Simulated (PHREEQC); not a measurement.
Part of a PHREEQC output (ion-association model, wateq4f.dat) (species under 1e-09 mol/kgw left out):

```
Initial solution 1.

-----------------------------Solution composition------------------------------

	Elements           Molality       Moles

	Cl                7.400e-03   7.400e-03
	Na                6.000e-04   6.000e-04
	Ni                3.400e-03   3.400e-03

----------------------------Description of solution----------------------------

                                       pH  =   6.487      Charge balance
                                       pe  =   4.000
                        Activity of water  =   1.000
                 Ionic strength (mol/kgw)  =   1.072e-02
                       Mass of water (kg)  =   1.000e+00
                 Total alkalinity (eq/kg)  =   3.210e-18
                       Temperature (°C)  =  10.00
                  Electrical balance (eq)  =   1.375e-16
 Percent error, 100*(Cat-|An|)/(Cat+|An|)  =   0.00
                               Iterations  =   4
                                  Total H  = 1.110124e+02
                                  Total O  = 5.550622e+01

----------------------------Distribution of species----------------------------

                                               Log       Log       Log    mole V
   Species          Molality    Activity  Molality  Activity     Gamma  cm³/mol

   H+              3.571e-07   3.260e-07    -6.447    -6.487    -0.040      0.00
   OH-             9.976e-09   8.972e-09    -8.001    -8.047    -0.046     (0)
   H2O             5.551e+01   9.998e-01     1.744    -0.000     0.000     18.02
Cl            7.400e-03
   Cl-             7.357e-03   6.619e-03    -2.133    -2.179    -0.046     (0)
   NiCl+           4.088e-05   3.685e-05    -4.388    -4.434    -0.045     (0)
   NiCl2           8.834e-07   8.856e-07    -6.054    -6.053     0.001     (0)
Na            6.000e-04
   Na+             6.000e-04   5.414e-04    -3.222    -3.266    -0.045     (0)
Ni            3.400e-03
   Ni+2            3.358e-03   2.216e-03    -2.474    -2.654    -0.180     (0)
   NiCl+           4.088e-05   3.685e-05    -4.388    -4.434    -0.045     (0)
   NiCl2           8.834e-07   8.856e-07    -6.054    -6.053     0.001     (0)
   NiOH+           3.429e-07   3.091e-07    -6.465    -6.510    -0.045     (0)
   Ni(OH)2         2.080e-09   2.085e-09    -8.682    -8.681     0.001     (0)

------------------------------Saturation indices-------------------------------

  Phase               SI** log IAP   log K(283 K,   1 atm)

  Bunsenite        -3.06     10.32   13.38  NiO
  H2(g)           -20.97    -24.06   -3.08  H2
  H2O(g)           -1.92     -0.00    1.92  H2O
  Halite           -6.99     -5.45    1.55  NaCl
  Ni(OH)2           0.70     10.32    9.62  Ni(OH)2
  O2(g)           -46.60    -49.37   -2.77  O2

**For a gas, SI = log10(fugacity). Fugacity = pressure * phi / 1 atm.
  For ideal gases, phi = 1.
```

Question: What share of the Ni does its main species hold, and what mean charge does dissolved Ni carry?

Answer: Ni+2 holds 99 % of the Ni; over all its species the charge per Ni is 1.99.

Precipitation was switched off in this run. Complexes and solids missing from the database can't appear. In wateq4f.dat the enthalpy of Ni(OH)2 has the wrong sign, so its saturation index can't be trusted away from 25 °C. Away from 25 °C the constants follow the database's enthalpies or fits; those with neither stay at their 25 °C values. Rows of some solids may be left out of the saturation table. The pe isn't typed and stays at its default of 4, so the indices of metals, sulfur and redox gases mean little. Solids whose constants lack an enthalpy keep their 25 °C log K in the table.
